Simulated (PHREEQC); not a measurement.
PHREEQC input (ion-association model, wateq4f.dat):

```
SOLUTION 1
  temp 36
  units mmol/kgw
  pH 7 charge
  B 19.6
  F 22.4
  Cu(2) 2.8
END
```

Output (species under 1e-12 mol/kgw left out):

```
Initial solution 1.

-----------------------------Solution composition------------------------------

	Elements           Molality       Moles

	B                 1.960e-02   1.960e-02
	Cu(2)             2.800e-03   2.800e-03
	F                 2.240e-02   2.240e-02

----------------------------Description of solution----------------------------

                                       pH  =   3.000      Charge balance
                                       pe  =   4.000
                        Activity of water  =   1.000
                 Ionic strength (mol/kgw)  =   9.405e-03
                       Mass of water (kg)  =   1.000e+00
                 Total alkalinity (eq/kg)  =  -1.680e-02
                       Temperature (°C)  =  36.00
                  Electrical balance (eq)  =   8.507e-14
 Percent error, 100*(Cat-|An|)/(Cat+|An|)  =   0.00
                               Iterations  =  12
                                  Total H  = 1.110606e+02
                                  Total O  = 5.555132e+01

----------------------------Distribution of species----------------------------

                                               Log       Log       Log    mole V
   Species          Molality    Activity  Molality  Activity     Gamma  cm³/mol

   H+              1.095e-03   1.000e-03    -2.961    -3.000    -0.039      0.00
   OH-             2.438e-11   2.196e-11   -10.613   -10.658    -0.045     (0)
   H2O             5.551e+01   9.995e-01     1.744    -0.000     0.000     18.13
B             1.960e-02
   H3BO3           1.416e-02   1.419e-02    -1.849    -1.848     0.001     (0)
   BF4-            3.708e-03   3.330e-03    -2.431    -2.478    -0.047     (0)
   BF2(OH)2-       8.710e-04   7.822e-04    -3.060    -3.107    -0.047     (0)
   BF3OH-          8.520e-04   7.651e-04    -3.070    -3.116    -0.047     (0)
   BF(OH)3-        7.610e-06   6.834e-06    -5.119    -5.165    -0.047     (0)
   H2BO3-          1.103e-08   9.909e-09    -7.957    -8.004    -0.047     (0)
Cu(2)         2.800e-03
   Cu+2            2.755e-03   1.866e-03    -2.560    -2.729    -0.169     (0)
   CuF+            4.488e-05   4.051e-05    -4.348    -4.392    -0.045     (0)
   CuOH+           2.067e-08   1.865e-08    -7.685    -7.729    -0.045     (0)
   Cu2(OH)2+2      6.572e-10   4.361e-10    -9.182    -9.360    -0.178     (0)
   Cu(OH)2         3.884e-11   3.893e-11   -10.411   -10.410     0.001     (0)
F             2.240e-02
   BF4-            3.708e-03   3.330e-03    -2.431    -2.478    -0.047     (0)
   HF              1.984e-03   1.988e-03    -2.703    -2.702     0.001     (0)
   F-              1.202e-03   1.082e-03    -2.920    -2.966    -0.045     (0)
   BF2(OH)2-       8.710e-04   7.822e-04    -3.060    -3.107    -0.047     (0)
   BF3OH-          8.520e-04   7.651e-04    -3.070    -3.116    -0.047     (0)
   CuF+            4.488e-05   4.051e-05    -4.348    -4.392    -0.045     (0)
   HF2-            9.838e-06   8.862e-06    -5.007    -5.052    -0.045     (0)
   BF(OH)3-        7.610e-06   6.834e-06    -5.119    -5.165    -0.047     (0)
   H2F2            6.856e-06   6.871e-06    -5.164    -5.163     0.001     (0)

------------------------------Saturation indices-------------------------------

  Phase               SI** log IAP   log K(309 K,   1 atm)

  Cu(OH)2          -4.97      3.27    8.24  Cu(OH)2
  CuF2             -7.69     -8.66   -0.97  CuF2
  CuF2:2H2O        -4.02     -8.66   -4.65  CuF2:2H2O
  H2(g)           -14.00    -17.20   -3.20  H2
  H2O(g)           -1.24     -0.00    1.24  H2O
  O2(g)           -51.60    -54.57   -2.96  O2
  Tenorite         -3.95      3.27    7.22  CuO

**For a gas, SI = log10(fugacity). Fugacity = pressure * phi / 1 atm.
  For ideal gases, phi = 1.
```

This is a speciation only: nothing precipitates in the calculation. Away from 25 °C the constants follow the database's enthalpies or fits; those with neither stay at their 25 °C values. Real BF4- forms and hydrolyses slowly; the run takes it at equilibrium. Rows of some solids may be left out of the saturation table. The pe isn't typed and stays at its default of 4, so the indices of metals, sulfur and redox gases mean little. Solids whose constants lack an enthalpy keep their 25 °C log K in the table.
